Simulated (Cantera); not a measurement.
Feed: 1 mol Si₃N₄, a varied amount of O₂, held at 13.0 Pa.

Method: chemical equilibrium by Gibbs-energy minimisation in Cantera with the NASA 1993 tables (ideal gas, pure condensed phases). Candidate condensed phases: Si, SiO₂, Si₂N₂O, Si₃N₄; 16 gas species. Mutual solubility and eutectic melting of coexisting phases are not modelled. The tables hold silica as quartz up to 1696 K and as liquid above; real silica turns to tridymite and cristobalite and melts near 1996 K. Rates play no part.

Q: What condenses at these points (T in °C, n(O₂) in mol): (1227, 3.3); (1277, 1); (1677, 0.89); (1477, 3.3); (1777, 0.89); (1277, 1.7); (1177, 1.5); (1127, 1.7)?

A: 
| T (°C) | n(O₂) in mol | condensed phases | Si condensed (%) |
|---|---|---|---|
| 1227 | 3.3 | SiO₂ | 100.0 |
| 1277 | 1 | Si₂N₂O | 66.7 |
| 1677 | 0.89 | Si | 11.4 |
| 1477 | 3.3 | SiO₂ | 100.0 |
| 1777 | 0.89 | gas only | 0.0 |
| 1277 | 1.7 | SiO₂ | 13.3 |
| 1177 | 1.5 | SiO₂ + Si₂N₂O | 96.7 |
| 1127 | 1.7 | SiO₂ + Si₂N₂O | 99.3 |
